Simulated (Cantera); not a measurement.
Input: 1 mol Al, 28 mol CO, 4.2 mol N2.

Method: chemical equilibrium by Gibbs-energy minimisation in Cantera with the NASA 1993 tables (ideal gas, pure condensed phases). Candidate condensed phases: Al, AlN, Al2O3, C; 32 gas species. Condensed phases not in the tables: aluminium oxynitride. Rates play no part.

Stable condensed phases, one row left out:

```
T in K \ P in Pa
              10      41     160     670    2700   11000   45000  180000  740000 3000000
   1998        A       A       A       B       C       C       C       D       D       D
   1948        A       A       A       B       C       C       D       D       D       D
   1898        A       A       B       C       C       E       D       D       D       D
   1848        A       A       B       C       C       E       D       D       D       D
   1798        A       B       C       C       E       D       D       D       D       D
   1698        B       C       E       E       D       D       D       D       D       D
   1648        C       E       E       E       D       D       D       D       D       D
   1598        E       E       E       D       D       D       D       D       D       D
```

A: gas only; B: C; C: AlN + C; D: Al2O3 + C; E: AlN.

Task: Give the row for 1748 K.

Result: 10: gas only; 41: AlN + C; 160: AlN + C; 670: AlN; 2700: AlN; 11000: Al2O3 + C; 45000: Al2O3 + C; 180000: Al2O3 + C; 740000: Al2O3 + C; 3000000: Al2O3 + C.
